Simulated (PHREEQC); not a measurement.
Part of a PHREEQC output (ion-association model, wateq4f.dat) (species under 1e-09 mol/kgw left out):

```
Initial solution 1.

-----------------------------Solution composition------------------------------

	Elements           Molality       Moles

	Cl                2.901e-01   2.901e-01
	Mg                5.600e-05   5.600e-05
	S(6)              1.500e-02   1.500e-02
	Zn                1.500e-02   1.500e-02

----------------------------Description of solution----------------------------

                                       pH  =   0.667      Charge balance
                                       pe  =   4.000
                        Activity of water  =   0.990
                 Ionic strength (mol/kgw)  =   3.137e-01
                       Mass of water (kg)  =   1.000e+00
                 Total alkalinity (eq/kg)  =  -2.900e-01
                       Temperature (°C)  =  35.00
                  Electrical balance (eq)  =   1.029e-12
 Percent error, 100*(Cat-|An|)/(Cat+|An|)  =   0.00
                               Iterations  =   8
                                  Total H  = 1.113024e+02
                                  Total O  = 5.556622e+01

----------------------------Distribution of species----------------------------

                                               Log       Log       Log    mole V
   Species          Molality    Activity  Molality  Activity     Gamma  cm³/mol

   H+              2.767e-01   2.152e-01    -0.558    -0.667    -0.109      0.00
   H2O             5.551e+01   9.899e-01     1.744    -0.004     0.000     18.12
Cl            2.901e-01
   Cl-             2.850e-01   1.919e-01    -0.545    -0.717    -0.172     (0)
   ZnCl+           3.467e-03   2.359e-03    -2.460    -2.627    -0.167     (0)
   ZnCl2           4.585e-04   4.929e-04    -3.339    -3.307     0.031     (0)
   ZnCl3-          1.653e-04   1.125e-04    -3.782    -3.949    -0.167     (0)
   ZnCl4-2         4.697e-05   1.168e-05    -4.328    -4.933    -0.604     (0)
Mg            5.600e-05
   Mg+2            5.436e-05   1.665e-05    -4.265    -4.779    -0.514     (0)
   MgSO4           1.637e-06   1.759e-06    -5.786    -5.755     0.031     (0)
S(6)          1.500e-02
   HSO4-           1.329e-02   9.223e-03    -1.876    -2.035    -0.159     (0)
   SO4-2           1.455e-03   3.514e-04    -2.837    -3.454    -0.617     (0)
   ZnSO4           2.462e-04   2.646e-04    -3.609    -3.577     0.031     (0)
   Zn(SO4)2-2      2.490e-06   7.015e-07    -5.604    -6.154    -0.550     (0)
   MgSO4           1.637e-06   1.759e-06    -5.786    -5.755     0.031     (0)
Zn            1.500e-02
   Zn+2            1.061e-02   2.981e-03    -1.974    -2.526    -0.551     (0)
   ZnCl+           3.467e-03   2.359e-03    -2.460    -2.627    -0.167     (0)
   ZnCl2           4.585e-04   4.929e-04    -3.339    -3.307     0.031     (0)
   ZnSO4           2.462e-04   2.646e-04    -3.609    -3.577     0.031     (0)
   ZnCl3-          1.653e-04   1.125e-04    -3.782    -3.949    -0.167     (0)
   ZnCl4-2         4.697e-05   1.168e-05    -4.328    -4.933    -0.604     (0)
   Zn(SO4)2-2      2.490e-06   7.015e-07    -5.604    -6.154    -0.550     (0)

------------------------------Saturation indices-------------------------------

  Phase               SI** log IAP   log K(308 K,   1 atm)

  Bianchite        -4.24     -6.01   -1.77  ZnSO4:6H2O
  Brucite         -19.65     -3.45   16.20  Mg(OH)2
  Epsomite         -6.19     -8.26   -2.07  MgSO4:7H2O
  Goslarite        -4.13     -6.01   -1.88  ZnSO4:7H2O
  H2(g)            -9.33    -12.53   -3.19  H2
  H2O(g)           -1.26     -0.00    1.26  H2O
  O2(g)           -61.26    -64.21   -2.96  O2
  Zincite(c)      -11.82     -1.20   10.62  ZnO
  Zincosite        -8.53     -5.98    2.55  ZnSO4
  Zn(OH)2-a       -13.65     -1.20   12.45  Zn(OH)2
  Zn(OH)2-b       -12.95     -1.20   11.75  Zn(OH)2
  Zn(OH)2-c       -13.40     -1.20   12.20  Zn(OH)2
  Zn(OH)2-e       -12.70     -1.20   11.50  Zn(OH)2
  Zn(OH)2-g       -12.91     -1.20   11.71  Zn(OH)2
  Zn2(OH)2SO4     -14.68     -7.18    7.50  Zn2(OH)2SO4
  Zn2(OH)3Cl      -18.98     -3.78   15.20  Zn2(OH)3Cl
  Zn3O(SO4)2      -30.70    -13.16   17.55  ZnO:2ZnSO4
  Zn4(OH)6SO4     -37.98     -9.58   28.40  Zn4(OH)6SO4
  Zn5(OH)8Cl2     -47.26     -8.76   38.50  Zn5(OH)8Cl2
  ZnCl2           -10.57     -3.96    6.61  ZnCl2
  ZnMetal         -35.41    -10.53   24.88  Zn
  ZnO(a)          -12.51     -1.20   11.31  ZnO
  ZnSO4:H2O        -5.16     -5.98   -0.82  ZnSO4:H2O

**For a gas, SI = log10(fugacity). Fugacity = pressure * phi / 1 atm.
  For ideal gases, phi = 1.
```

What share of the Cl does its main species hold, and what mean charge does dissolved Cl carry?

Cl- holds 98 % of the Cl; over all its species the charge per Cl is -0.97.

This is a speciation only: nothing precipitates in the calculation. Rows of some solids may be left out of the saturation table. The pe isn't typed and stays at its default of 4, so the indices of metals, sulfur and redox gases mean little. Solids whose constants lack an enthalpy keep their 25 °C log K in the table.
